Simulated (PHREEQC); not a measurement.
Solution (25 °C): 9.1 mmol/kgw Pb(NO3)2 and 0.25 mmol/kgw NaH2PO4. Closed to the air; pH follows from the charge balance.

All values are PHREEQC results (ion-association model, wateq4f.dat), not measurements.

Each row changes one thing in this solution. This is a speciation only: nothing precipitates in the calculation.

```tsv
case	pH	ionic strength (mol/kgw)	HPO4-2 (mol/kgw)	H3PO4 (mol/kgw)	NaHPO4- (mol/kgw)
as made	4.94	0.0254	2.08e-6	3.61e-7	5.59e-10
diluted 2-fold with water	5.08	0.0131	1.30e-6	1.35e-7	2.01e-10
Pb(NO3)2 left out	5.41	0.000258	4.12e-6	1.39e-7	1.87e-9
0.0043 mol/kgw H3PO4 added	2.56	0.0286	1.22e-7	0.00117	3.19e-11
NaH2PO4 from 0.00025 to 0.0025 mol/kgw	4.79	0.0277	1.52e-5	5.02e-6	3.99e-8
0.00085 mol/kgw CdBr2 added	4.95	0.0272	2.16e-6	3.52e-7	5.69e-10
diluted 10-fold with water	5.40	0.00271	4.53e-7	1.36e-8	1.76e-11
```

Species that the database lacks are ignored. Some of these states are supersaturated (in Hxypyromorphite, for instance). H3PO4, which wateq4f.dat lacks, is added to it with the constant of phreeqc.dat. The database has no phosphate complexes of Pb, Cd.
